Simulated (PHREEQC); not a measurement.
TMAH is added in steps, without added water, to 1 kg of water holding 95 mmol/kgw H3AsO4, 38 mmol/kgw NH3 and 140 mmol/kgw NaCl, at 61 °C. Oxygen is held at 0.21 atm. No CO2 enters from the air. Only these solids could form: Halite.

Base run: PHREEQC, ion-association model, wateq4f.dat. Each further column changes one thing. The table gives HAsO4-2 (mol/kgw).

```tsv
TMAH added (mol)	base	all activity coefficients set to 1	Debye-Hückel limiting law	metal-ligand complexes left out	Davies equation for every ion
0	1.58e-6	7.45e-7	3.27e-6	1.58e-6	1.63e-6
0.04531	2.54e-5	?	4.98e-5	2.54e-5	2.56e-5
0.08156	0.0243	?	0.0245	0.0243	0.0243
0.1269	0.0680	0.0659	0.0691	0.0680	0.0680
0.1631	0.0915	0.0890	0.0912	0.0915	0.0915
0.2084	0.0766	0.0797	0.0680	0.0766	0.0764
0.2447	0.0465	0.0545	0.0371	0.0465	0.0456
0.29	0.0203	?	0.00310	0.0203	0.0183
```

Question: Complete the blanks.

Answer: 
- 0.04531, all activity coefficients set to 1: 1.35e-5
- 0.08156, all activity coefficients set to 1: 0.0239
- 0.29, all activity coefficients set to 1: 0.0325

(CH3)4N+ isn't in the database: it is added as a free cation with an ion size of 4 Å. Constants without temperature data keep their 25 °C values here. The ionic strength passes 0.7 mol/kgw, the rough limit of the ion-association models, in part of: Debye-Hückel limiting law.
